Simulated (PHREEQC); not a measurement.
Make-up at 25 °C: 2.7 mol MgCl2 and 0.13 mol Na2SO4 per kg of water. Closed to the air; pH follows from the charge balance.

Equilibrium calculation in PHREEQC: Pitzer model, pitzer.dat.

Problem. Give the saturation index SI = log(IAP/K) of Kieserite (MgSO4:H2O), Epsomite (MgSO4:7H2O), Thenardite (Na2SO4), Mirabilite (Na2SO4:10H2O), Halite (NaCl), before anything precipitates. Which could form?

Solution. Kieserite -1.69; Epsomite -0.84; Thenardite -3.28; Mirabilite -3.57; Halite -1.10. All of them are undersaturated.
